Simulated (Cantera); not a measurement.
## Equilibrium for fluorocarbon and chlorocarbon gases: c-C4F8

Feed: 1 mol c-C4F8, at 0.100 bar.

These are equilibrium values from Cantera (NASA tables, ideal gas, pure condensed phases), not measurements of a reactor. Candidate condensed phases: C; 13 gas species. The feed counts by its element totals alone. The tables' values for C2F4 are old estimates; treat these amounts as uncertain. Gases not in the tables: C2F6 and larger saturated fluorocarbons. Kinetics and transport are ignored.

```csv
T (K),x CF4,x CF2,x F,x CF3,x CF,x C2F2,x C3,x C2F4,n C(graphite)
2225,0.777,0.165,0.0410,0.0167,0.000514,4.81e-6,3.98e-8,2.49e-5,1.83
2275,0.703,0.217,0.0583,0.0202,0.000886,8.13e-6,1.05e-7,3.14e-5,1.76
2325,0.617,0.277,0.0810,0.0236,0.00148,1.32e-5,2.64e-7,3.76e-5,1.68
2375,0.519,0.342,0.110,0.0265,0.00238,2.05e-5,6.39e-7,4.28e-5,1.59
2425,0.416,0.407,0.144,0.0283,0.00372,3.04e-5,1.49e-6,4.58e-5,1.48
2475,0.315,0.465,0.185,0.0288,0.00559,4.30e-5,3.36e-6,4.57e-5,1.36
2525,0.224,0.509,0.231,0.0276,0.00813,5.77e-5,7.30e-6,4.24e-5,1.25
2575,0.150,0.534,0.280,0.0250,0.0114,7.36e-5,1.54e-5,3.65e-5,1.17
2625,0.0940,0.539,0.330,0.0215,0.0155,8.96e-5,3.16e-5,2.93e-5,1.12
2675,0.0561,0.524,0.381,0.0177,0.0205,0.000105,6.30e-5,2.22e-5,1.13
```
x: gas mole fraction; n: condensed amount in mol.

From 2225 K to 2675 K the condensed part is C(graphite). The main C-bearing gas is CF4 at 2225 K and CF2 at 2675 K. The share of C in condensed phases is highest at 2225 K (45.6 %) and lowest at 2625 K (28.1 %).
